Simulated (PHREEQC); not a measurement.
Dissolve 130 mmol/kgw HF, 0.27 mmol/kgw NH4HF2 and 0.17 mmol/kgw H3PO4 at 18 °C. It is in equilibrium with CO2 at log p = -3.4 (atm). Otherwise closed; pH follows from the charge balance.

Computed with PHREEQC (ion-association model, phreeqc.dat).

This is a speciation only: nothing precipitates in the calculation.

**Question.** Order these F species by the share of F that they hold, largest first: HF, HF2-, F-.

**Answer.** HF (88 %), F- (6.7 %), HF2- (5.6 %)

The pH is 1.96 and the ionic strength 0.0125 mol/kgw.
